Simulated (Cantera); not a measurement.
What does this Cantera script print?

```python
import numpy as np
import cantera as ct

gas_names = [...]  # 151 gases of nasa_gas.yaml made of C, H, N, O, Si
cond_names = """
    C(gr) C6H6(L) C7H8(L) C8H18(L),n-octa H2O(s) H2O(L) Si(cr) Si(L) SiC(b) SiO2(Lqz) SiO2(hqz) SiO2(L)
    Si2N2O(s) Si3N4(a)
""".split()


# ... load() reads the species with a 1 bar reference pressure and builds the phases ...
atoms = {
    'SiC': {'Si': 1, 'C': 1},
    'N2O': {'N': 2, 'O': 1},
    'H2': {'H': 2},
}
top_T = {'C(gr)': 4500, 'SiC(b)': 3050, 'Si2N2O(s)': 2100, 'Si3N4(a)': 2400}  # K; cautious upper limits of use, not melting points


# ... equilibrate(T, P, feed) seeds the gas with the atoms and calls Mixture.equilibrate('TP', solver="vcs", rtol=1e-11, max_steps=5000) ...
results = []
feed = {'SiC': 1, 'N2O': 0.1, 'H2': 24}  # mol
for P in [0.1, 1.5, 22, 320, 4600, 68000, 1000000]:
    for T in [1448, 1523, 1598, 1673, 1748, 1823, 1898, 1973, 2048, 2123]:
        mix = equilibrate(T, P, feed)
        results.append((T, P, feed, dict(zip(mix.species_names, mix.species_moles))))

for T, P, feed, n in results:
    print(f"{T:7g} {P:10.4g}  " + (" + ".join(c for c in cond_names if n.get(c, 0) > 1e-12) or "gas only"))
```

Output:

```
   1448        0.1  SiC(b)
   1523        0.1  SiC(b)
   1598        0.1  SiC(b)
   1673        0.1  C(gr) + SiC(b)
   1748        0.1  C(gr) + SiC(b)
   1823        0.1  C(gr)
   1898        0.1  C(gr)
   1973        0.1  C(gr)
   2048        0.1  C(gr)
   2123        0.1  C(gr)
   1448        1.5  SiC(b)
   1523        1.5  SiC(b)
   1598        1.5  SiC(b)
   1673        1.5  SiC(b)
   1748        1.5  SiC(b)
   1823        1.5  C(gr) + SiC(b)
   1898        1.5  C(gr) + SiC(b)
   1973        1.5  C(gr)
   2048        1.5  C(gr)
   2123        1.5  C(gr)
   1448         22  SiC(b)
   1523         22  SiC(b)
   1598         22  SiC(b)
   1673         22  SiC(b)
   1748         22  SiC(b)
   1823         22  SiC(b)
   1898         22  SiC(b)
   1973         22  C(gr) + SiC(b)
   2048         22  C(gr) + SiC(b)
   2123         22  C(gr)
   1448        320  SiC(b) + Si2N2O(s)
   1523        320  SiC(b)
   1598        320  SiC(b)
   1673        320  SiC(b)
   1748        320  SiC(b)
   1823        320  SiC(b)
   1898        320  SiC(b)
   1973        320  SiC(b)
   2048        320  SiC(b)
   2123        320  SiC(b)
   1448       4600  SiC(b) + Si2N2O(s)
   1523       4600  SiC(b) + Si2N2O(s)
   1598       4600  SiC(b) + Si2N2O(s)
   1673       4600  SiC(b)
   1748       4600  SiC(b)
   1823       4600  SiC(b)
   1898       4600  SiC(b)
   1973       4600  SiC(b)
   2048       4600  SiC(b)
   2123       4600  SiC(b)
   1448    6.8e+04  C(gr) + SiC(b) + Si2N2O(s)
   1523    6.8e+04  SiC(b) + Si2N2O(s)
   1598    6.8e+04  SiC(b) + Si2N2O(s)
   1673    6.8e+04  SiC(b) + Si2N2O(s)
   1748    6.8e+04  SiC(b) + Si2N2O(s)
   1823    6.8e+04  SiC(b)
   1898    6.8e+04  SiC(b)
   1973    6.8e+04  SiC(b)
   2048    6.8e+04  SiC(b)
   2123    6.8e+04  SiC(b)
   1448      1e+06  SiC(b) + Si2N2O(s)
   1523      1e+06  SiC(b) + Si2N2O(s)
   1598      1e+06  SiC(b) + Si2N2O(s)
   1673      1e+06  SiC(b) + Si2N2O(s)
   1748      1e+06  SiC(b) + Si2N2O(s)
   1823      1e+06  SiC(b) + Si2N2O(s)
   1898      1e+06  SiC(b) + Si2N2O(s)
   1973      1e+06  SiC(b) + Si2N2O(s)
   2048      1e+06  SiC(b)
   2123      1e+06  SiC(b)
```

Method: chemical equilibrium by Gibbs-energy minimisation in Cantera with the NASA 1993 tables (ideal gas, pure condensed phases). Mutual solubility and eutectic melting of coexisting phases are not modelled.
